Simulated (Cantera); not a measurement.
Cantera with NASA thermochemical tables; ideal gases at 1 bar, condensed phases pure. Values are per mole of reaction as written; species without (g) are pure solids or liquids, kept so even where they would boil at 1 bar.

4 K2CO3 + 12 OH(g) = 2 C2H5OH(g) + 8 K(g) + 11 O2(g)

```json
[
 {"T (K)": "925", "ΔH° (kJ)": "4228.6", "ΔS° (J/K)": "1023.4", "ΔG° (kJ)": "3282.0", "log10 K": "-185.33"},
 {"T (K)": "975", "ΔH° (kJ)": "___", "ΔS° (J/K)": "___", "ΔG° (kJ)": "___", "log10 K": "___"},
 {"T (K)": "1025", "ΔH° (kJ)": "___", "ΔS° (J/K)": "___", "ΔG° (kJ)": "___", "log10 K": "___"},
 {"T (K)": "1075", "ΔH° (kJ)": "4185.2", "ΔS° (J/K)": "980.0", "ΔG° (kJ)": "3131.7", "log10 K": "-152.17"},
 {"T (K)": "1125", "ΔH° (kJ)": "4169.3", "ΔS° (J/K)": "965.6", "ΔG° (kJ)": "3083.1", "log10 K": "-143.15"}
]
```

Q: Fill in the missing entries.

A: 
- 975, ΔH° (kJ): 4214.8
- 975, ΔS° (J/K): 1008.8
- 975, ΔG° (kJ): 3231.2
- 975, log10 K: -173.10
- 1025, ΔH° (kJ): 4200.4
- 1025, ΔS° (J/K): 994.4
- 1025, ΔG° (kJ): 3181.1
- 1025, log10 K: -162.11
